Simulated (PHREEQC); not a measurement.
PHREEQC input (ion-association model, phreeqc.dat):

```
SOLUTION 1
  temp 20
  units mol/kgw
  pH 7 charge
  N(5) 0.46
  Cu(2) 0.23
  Cl 4.2e-05
  K 4.2e-05
END
```

Output (species under 1e-12 mol/kgw left out):

```
Initial solution 1.

-----------------------------Solution composition------------------------------

	Elements           Molality       Moles

	Cl                4.200e-05   4.200e-05
	Cu(2)             2.300e-01   2.300e-01
	K                 4.200e-05   4.200e-05
	N(5)              4.600e-01   4.600e-01

----------------------------Description of solution----------------------------

                                       pH  =   4.136      Charge balance
                                       pe  =   4.000
    Specific Conductance (µS/cm,  20°C)  = 30170
                        Density (g/cm³)  =   1.03313
                               Volume (L)  =   1.00969
                        Activity of water  =   0.988
                 Ionic strength (mol/kgw)  =   6.900e-01
                       Mass of water (kg)  =   1.000e+00
                 Total alkalinity (eq/kg)  =   6.176e-11
                       Temperature (°C)  =  20.00
                  Electrical balance (eq)  =   2.955e-09
 Percent error, 100*(Cat-|An|)/(Cat+|An|)  =   0.00
                               Iterations  =   8
                                  Total H  = 1.110126e+02
                                  Total O  = 5.688631e+01

----------------------------Distribution of species----------------------------

                                               Log       Log       Log    mole V
   Species          Molality    Activity  Molality  Activity     Gamma  cm³/mol

   H+              9.683e-05   7.315e-05    -4.014    -4.136    -0.122      0.00
   OH-             1.518e-10   9.249e-11    -9.819   -10.034    -0.215     -2.86
   H2O             5.551e+01   9.883e-01     1.744    -0.005     0.000     18.05
Cl            4.200e-05
   Cl-             3.779e-05   2.387e-05    -4.423    -4.622    -0.200     18.61
   CuCl+           4.209e-06   2.649e-06    -5.376    -5.577    -0.201      3.22
   CuCl2           2.741e-11   3.213e-11   -10.562   -10.493     0.069     24.79
Cu(2)         2.300e-01
   Cu+2            2.299e-01   5.289e-02    -0.638    -1.277    -0.638    -25.32
   Cu2(OH)2+2      4.256e-05   1.349e-05    -4.371    -4.870    -0.499     (0)
   CuOH+           1.135e-05   7.146e-06    -4.945    -5.146    -0.201     (0)
   CuCl+           4.209e-06   2.649e-06    -5.376    -5.577    -0.201      3.22
   Cu(OH)2         1.721e-07   2.017e-07    -6.764    -6.695     0.069     (0)
   CuCl2           2.741e-11   3.213e-11   -10.562   -10.493     0.069     24.79
K             4.200e-05
   K+              4.200e-05   2.621e-05    -4.377    -4.582    -0.205      9.51
N(5)          4.600e-01
   NO3-            4.600e-01   2.701e-01    -0.337    -0.569    -0.231     29.80

------------------------------Saturation indices-------------------------------

  Phase               SI** log IAP   log K(293 K,   1 atm)

  H2(g)           -16.31    -19.40   -3.09  H2
  H2O(g)           -1.64     -0.01    1.63  H2O
  O2(g)           -52.38    -55.23   -2.85  O2
  Sylvite         -10.08     -9.20    0.87  KCl

**For a gas, SI = log10(fugacity). Fugacity = pressure * phi / 1 atm.
  For ideal gases, phi = 1.
```

Precipitation was switched off in this run. Species that the database lacks are ignored. Rows of some solids may be left out of the saturation table. The pe isn't typed and stays at its default of 4, so the indices of metals, sulfur and redox gases mean little.
